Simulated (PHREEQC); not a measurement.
Predominance of As at 25 °C: total As 3e-06 mol/kgw, C(4) 0.00062, F 0.016, in an inert sodium salt; pH is set by adding NaOH or an inert acid, and the ionic strength runs from 0.15 to 0.30 mol/kgw over the map. No CO2 enters from the air. The second axis is pe, inside the stability field of water, with full redox equilibrium; C(-4) is shut off. Only these solids could form: Arsenolite, As_native.  Each point names the form that holds most of the As.

Equilibrium calculation in PHREEQC: ion-association model, wateq4f.dat.

Question: At pe = 9.5, how does the predominant form change with pH (grid from 1 to 10, step 1)?

Answer: H3AsO4 (aq) at pH 1 to 2; H2AsO4- at pH 3 to 6; HAsO4-2 at pH 7 to 10.

Question: At pe = 0.5, how does the predominant form change with pH (grid from 1 to 13, step 1)?

Answer: As_native (solid) at pH 1; H3AsO3 (aq) at pH 2 to 6; HAsO4-2 at pH 7 to 11; AsO4-3 at pH 12 to 13.

Phases and species missing from the database can't appear, and slow reactions may keep a real system off this map.
